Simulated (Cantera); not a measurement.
A closed system holds: 1 mol Si₃N₄, a varied amount of N₂O, 1.8 mol N₂, at 8.90e-5 bar.

Equilibrium computed with Cantera from the NASA thermochemical tables; the gas is ideal and each condensed phase is pure. Candidate condensed phases: Si, SiO₂, Si₂N₂O, Si₃N₄; 16 gas species. Mutual solubility and eutectic melting of coexisting phases are not modelled. The tables hold silica as quartz up to 1696 K and as liquid above; real silica turns to tridymite and cristobalite and melts near 1996 K. The numbers say what is thermodynamically allowed, not how fast it happens.

Stable condensed phases, one row left out:

```
T in K \ n(N₂O) in mol
         0.59 0.74 0.92  1.1  1.4  1.8  2.2  2.7  3.4
   1925     A    A    A    A    B    B    B    B    C
   1825     A    A    A    A    A    A    A    B    C
   1625     A    A    A    A    A    A    A    A    C
   1525     D    D    D    D    D    E    E    E    C
   1425     D    D    D    D    D    F    F    F    F
   1325     D    D    D    D    D    F    F    F    F
   1225     D    D    D    D    D    F    F    F    F
   1125     D    D    D    D    D    F    F    F    F
```

A: Si; B: gas only; C: SiO₂; D: Si₂N₂O + Si₃N₄; E: Si₂N₂O; F: SiO₂ + Si₂N₂O.

Q: Give the row for 1725 K.

A: 0.59: Si; 0.74: Si; 0.92: Si; 1.1: Si; 1.4: Si; 1.8: Si; 2.2: Si; 2.7: Si; 3.4: SiO₂.
